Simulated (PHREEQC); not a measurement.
PHREEQC input (ion-association model, wateq4f.dat):

```
SOLUTION 1
  temp 25
  units mol/kgw
  pH 7 charge
  Cl 0.14
  Mg 0.015
  C(4) 0.00036
  K 0.11
END
```

Output (species under 1e-10 mol/kgw left out):

```
Initial solution 1.

-----------------------------Solution composition------------------------------

	Elements           Molality       Moles

	C(4)              3.600e-04   3.600e-04
	Cl                1.400e-01   1.400e-01
	K                 1.100e-01   1.100e-01
	Mg                1.500e-02   1.500e-02

----------------------------Description of solution----------------------------

                                       pH  =   4.875      Charge balance
                                       pe  =   4.000
                        Activity of water  =   0.995
                 Ionic strength (mol/kgw)  =   1.550e-01
                       Mass of water (kg)  =   1.000e+00
                 Total alkalinity (eq/kg)  =   1.078e-15
                       Total CO2 (mol/kg)  =   3.600e-04
                       Temperature (°C)  =  25.00
                  Electrical balance (eq)  =  -9.079e-16
 Percent error, 100*(Cat-|An|)/(Cat+|An|)  =  -0.00
                               Iterations  =   7
                                  Total H  = 1.110125e+02
                                  Total O  = 5.550695e+01

----------------------------Distribution of species----------------------------

                                               Log       Log       Log    mole V
   Species          Molality    Activity  Molality  Activity     Gamma  cm³/mol

   H+              1.653e-05   1.335e-05    -4.782    -4.875    -0.093      0.00
   OH-             1.026e-09   7.466e-10    -8.989    -9.127    -0.138     (0)
   H2O             5.551e+01   9.955e-01     1.744    -0.002     0.000     18.07
C(4)          3.600e-04
   CO2             3.435e-04   3.560e-04    -3.464    -3.449     0.016     (0)
   HCO3-           1.550e-05   1.181e-05    -4.810    -4.928    -0.118     (0)
   MgHCO3+         1.024e-06   7.552e-07    -5.990    -6.122    -0.132     (0)
   MgCO3           2.088e-10   2.164e-10    -9.680    -9.665     0.016     (0)
   CO3-2           1.232e-10   4.148e-11    -9.909   -10.382    -0.473     (0)
Cl            1.400e-01
   Cl-             1.400e-01   1.024e-01    -0.854    -0.990    -0.136     (0)
K             1.100e-01
   K+              1.100e-01   8.044e-02    -0.959    -1.095    -0.136     (0)
Mg            1.500e-02
   Mg+2            1.500e-02   5.466e-03    -1.824    -2.262    -0.438     (0)
   MgHCO3+         1.024e-06   7.552e-07    -5.990    -6.122    -0.132     (0)
   MgOH+           1.903e-09   1.480e-09    -8.721    -8.830    -0.109     (0)
   MgCO3           2.088e-10   2.164e-10    -9.680    -9.665     0.016     (0)

------------------------------Saturation indices-------------------------------

  Phase               SI** log IAP   log K(298 K,   1 atm)

  Brucite          -9.36      7.48   16.84  Mg(OH)2
  CO2(g)           -1.98     -3.45   -1.47  CO2
  H2(g)           -17.75    -20.90   -3.15  H2
  H2O(g)           -1.51     -0.00    1.51  H2O
  Magnesite        -4.62    -12.64   -8.03  MgCO3
  O2(g)           -47.69    -50.59   -2.89  O2

**For a gas, SI = log10(fugacity). Fugacity = pressure * phi / 1 atm.
  For ideal gases, phi = 1.
```

This is a speciation only: nothing precipitates in the calculation. Rows of some solids may be left out of the saturation table. The pe isn't typed and stays at its default of 4, so the indices of metals, sulfur and redox gases mean little.
